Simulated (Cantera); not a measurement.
Cantera with NASA thermochemical tables; ideal gases at 1 bar, condensed phases pure. Values are per mole of reaction as written; species without (g) are pure solids or liquids, kept so even where they would boil at 1 bar.

S + Ni₃S₂ ⇌ 3 NiS, with ΔH° = -47.3 kJ and ΔS° = -7.0 J/K at 300 K.

Problem. How far is the shortcut ΔG° ≈ ΔH°(300 K) − T·ΔS°(300 K) from the full temperature-dependent value at 700, 725, 750, 775, 800, 825, 850, 875, 900, 925 K?

Solution. 
```
T (K)  shortcut (kJ)  full (kJ)  difference (kJ)  difference in log10 K        condensed phases
-----  -------------  ---------  ---------------  ---------------------  ----------------------
700            -42.4      -40.8             -1.6                   0.12  S(l), Ni₃S₂(s), NiS(s)
725            -42.2      -41.0             -1.2                   0.09  S(l), Ni₃S₂(s), NiS(s)
750            -42.0      -41.3             -0.8                   0.06  S(l), Ni₃S₂(s), NiS(s)
775            -41.9      -41.5             -0.4                   0.03  S(l), Ni₃S₂(s), NiS(s)
800            -41.7      -41.7              0.0                   0.00  S(l), Ni₃S₂(s), NiS(s)
825            -41.5      -41.9              0.4                  -0.02  S(l), Ni₃S₂(s), NiS(s)
850            -41.3      -40.6             -0.7                   0.04  S(l), Ni₃S₂(s), NiS(s)
875            -41.2      -39.1             -2.1                   0.12  S(l), Ni₃S₂(s), NiS(s)
900            -41.0      -37.5             -3.5                   0.20  S(l), Ni₃S₂(s), NiS(s)
925            -40.8      -35.9             -4.9                   0.28  S(l), Ni₃S₂(s), NiS(s)
```
The shortcut ignores heat capacities and the phase changes listed.
